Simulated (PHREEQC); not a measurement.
PHREEQC input (ion-association model, phreeqc.dat):

```
SOLUTION 1
  temp 10
  units mol/kgw
  pH 7 charge
  Li 0.01
  Si 0.0008
  K 0.0016
END
```

Output:

```
Initial solution 1.

-----------------------------Solution composition------------------------------

	Elements           Molality       Moles

	K                 1.600e-03   1.600e-03
	Li                1.000e-02   1.000e-02
	Si                8.000e-04   8.000e-04

----------------------------Description of solution----------------------------

                                       pH  =  12.514      Charge balance
                                       pe  =   4.000
    Specific Conductance (µS/cm,  10°C)  = 1663
                        Density (g/cm³)  =   1.00012
                               Volume (L)  =   1.00027
                        Activity of water  =   1.000
                 Ionic strength (mol/kgw)  =   1.168e-02
                       Mass of water (kg)  =   1.000e+00
                 Total alkalinity (eq/kg)  =   1.160e-02
                       Temperature (°C)  =  10.00
                  Electrical balance (eq)  =   1.561e-17
 Percent error, 100*(Cat-|An|)/(Cat+|An|)  =   0.00
                               Iterations  =  10
                                  Total H  = 1.110255e+02
                                  Total O  = 5.552014e+01

----------------------------Distribution of species----------------------------

                                               Log       Log       Log    mole V
   Species          Molality    Activity  Molality  Activity     Gamma  cm³/mol

   OH-             1.073e-02   9.607e-03    -1.970    -2.017    -0.048     -4.94
   H+              3.362e-13   3.061e-13   -12.473   -12.514    -0.041      0.00
   H2O             5.551e+01   9.996e-01     1.744    -0.000     0.000     18.02
H(0)          1.548e-36
   H2              7.740e-37   7.761e-37   -36.111   -36.110     0.001     28.63
K             1.600e-03
   K+              1.600e-03   1.434e-03    -2.796    -2.844    -0.048      8.45
Li            1.000e-02
   Li+             1.000e-02   9.028e-03    -2.000    -2.044    -0.044     -0.86
O(0)          1.102e-25
   O2              5.512e-26   5.527e-26   -25.259   -25.258     0.001     28.95
Si            8.000e-04
   H3SiO4-         7.226e-04   6.482e-04    -3.141    -3.188    -0.047     27.45
   H2SiO4-2        7.503e-05   4.949e-05    -4.125    -4.306    -0.181     (0)
   H4SiO4          2.389e-06   2.396e-06    -5.622    -5.621     0.001     53.67

------------------------------Saturation indices-------------------------------

  Phase               SI** log IAP   log K(283 K,   1 atm)

  Chalcedony       -1.89     -5.62   -3.73  SiO2
  H2(g)           -33.06    -36.11   -3.05  H2
  H2O(g)           -1.91     -0.00    1.91  H2O
  O2(g)           -22.49    -25.26   -2.77  O2
  Quartz           -1.41     -5.62   -4.21  SiO2
  SiO2(a)          -2.78     -5.62   -2.84  SiO2

**For a gas, SI = log10(fugacity). Fugacity = pressure * phi / 1 atm.
  For ideal gases, phi = 1.
```

No solid was allowed to form. Away from 25 °C the constants follow the database's enthalpies or fits; those with neither stay at their 25 °C values. Rows of some solids may be left out of the saturation table. The pe isn't typed and stays at its default of 4, so the indices of metals, sulfur and redox gases mean little. The printed conductance leaves out ions that have no diffusion coefficient in the database. Solids whose constants lack an enthalpy keep their 25 °C log K in the table.
